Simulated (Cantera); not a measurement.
A closed system holds: 1 mol Si, a varied amount of HBr, at 1148.15 K and 13.3 mbar.

Method: chemical equilibrium by Gibbs-energy minimisation in Cantera with the NASA 1993 tables (ideal gas, pure condensed phases). Candidate condensed phases: Br₂, Si; 19 gas species. The tables' values for SiBr₃ are old estimates; treat these amounts as uncertain. The numbers say what is thermodynamically allowed, not how fast it happens.

log p: log10 of the partial pressure in bar; n: condensed amount in mol.

```json
[
 {"n(HBr) (mol)": "2.3", "log p HBr": "-2.67", "log p H₂": "-2.15", "log p SiBr₄": "-2.54", "log p SiBr₂": "-3.02", "log p SiBr₃": "-3.76", "n Si(s)": "0.422"},
 {"n(HBr) (mol)": "2.9", "log p HBr": "-2.67", "log p H₂": "-2.15", "log p SiBr₄": "-2.54", "log p SiBr₂": "-3.02", "log p SiBr₃": "-3.76", "n Si(s)": "(withheld)"},
 {"n(HBr) (mol)": "3.7", "log p HBr": "-2.67", "log p H₂": "-2.15", "log p SiBr₄": "-2.54", "log p SiBr₂": "-3.02", "log p SiBr₃": "-3.76", "n Si(s)": "0.0704"},
 {"n(HBr) (mol)": "4.6", "log p HBr": "-2.50", "log p H₂": "-2.18", "log p SiBr₄": "-2.53", "log p SiBr₂": "-3.38", "log p SiBr₃": "-3.93", "n Si(s)": "0"},
 {"n(HBr) (mol)": "5.7", "log p HBr": "-2.29", "log p H₂": "-2.26", "log p SiBr₄": "-2.59", "log p SiBr₂": "-3.93", "log p SiBr₃": "-4.24", "n Si(s)": "0"},
 {"n(HBr) (mol)": "7.2", "log p HBr": "-2.16", "log p H₂": "-2.37", "log p SiBr₄": "-2.69", "log p SiBr₂": "-4.42", "log p SiBr₃": "-4.53", "n Si(s)": "0"},
 {"n(HBr) (mol)": "9", "log p HBr": "(withheld)", "log p H₂": "(withheld)", "log p SiBr₄": "(withheld)", "log p SiBr₂": "(withheld)", "log p SiBr₃": "-4.77", "n Si(s)": "0"},
 {"n(HBr) (mol)": "11", "log p HBr": "-2.03", "log p H₂": "-2.58", "log p SiBr₄": "-2.88", "log p SiBr₂": "-5.07", "log p SiBr₃": "-4.96", "n Si(s)": "0"},
 {"n(HBr) (mol)": "14", "log p HBr": "-1.99", "log p H₂": "-2.69", "log p SiBr₄": "-3.00", "log p SiBr₂": "-5.38", "log p SiBr₃": "-5.17", "n Si(s)": "0"},
 {"n(HBr) (mol)": "18", "log p HBr": "-1.96", "log p H₂": "-2.80", "log p SiBr₄": "-3.11", "log p SiBr₂": "-5.66", "log p SiBr₃": "-5.37", "n Si(s)": "0"}
]
```

### Question
What belongs in the gaps?

### Answer

- 9, log p HBr: -2.08
- 9, log p H₂: -2.48
- 9, log p SiBr₄: -2.79
- 9, log p SiBr₂: -4.79
- 2.9, n Si(s): 0.271
